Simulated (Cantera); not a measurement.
## Reactions in the system Cl-H-K-N

Source: NASA polynomial tables (part measured, part estimated), evaluated in Cantera. Values are per mole of reaction as written; species without (g) are pure solids or liquids, kept so even where they would boil at 1 bar.

2 K + 2 NH₄Cl ⇌ 2 KCl + H₂(g) + 2 NH₃(g)

| T (K) | ΔH° (kJ) | ΔS° (J/K) | ΔG° (kJ) | log10 K |
|---|---|---|---|---|
| 350 | -342.8 | 342.1 | -462.5 | 69.03 |
| 400 | -345.4 | 335.3 | -479.5 | 62.61 |
| 450 | -348.4 | 328.1 | -496.1 | 57.58 |
| 500 | -357.6 | 308.1 | -511.6 | 53.45 |
| 550 | -358.7 | 306.0 | -527.0 | 50.05 |
| 600 | -360.1 | 303.5 | -542.2 | 47.21 |
| 650 | -361.8 | 300.8 | -557.4 | 44.79 |
